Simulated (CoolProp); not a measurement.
The fluid at 298.15 K and 0.375 MPa (gas) is heated at constant pressure to 381.2 K. The same conditions are run with several fluids, on thermodynamics alone (safety and materials aside).

Computed with CoolProp (reference Helmholtz-energy equation of state of each fluid (chlorine: Thol 2021; fluoroethane (R161): Wu 2012; R1123: Akasaka 2020; sulfur hexafluoride: Guder 2009; ethylene: Smukala 2000)).

```tsv
fluid	heat (kJ/kg)	final density (kg/m³)
chlorine	43.0	8.57
fluoroethane (R161)	?	?
R1123	?	9.88
sulfur hexafluoride	?	17.6
ethylene	?	?
```

**Question.** Some entries are withheld; supply them.

**Answer.** 
- fluoroethane (R161), heat (kJ/kg): 118
- fluoroethane (R161), final density (kg/m³): 5.84
- R1123, heat (kJ/kg): 77.3
- sulfur hexafluoride, heat (kJ/kg): 61.1
- ethylene, heat (kJ/kg): 141
- ethylene, final density (kg/m³): 3.35
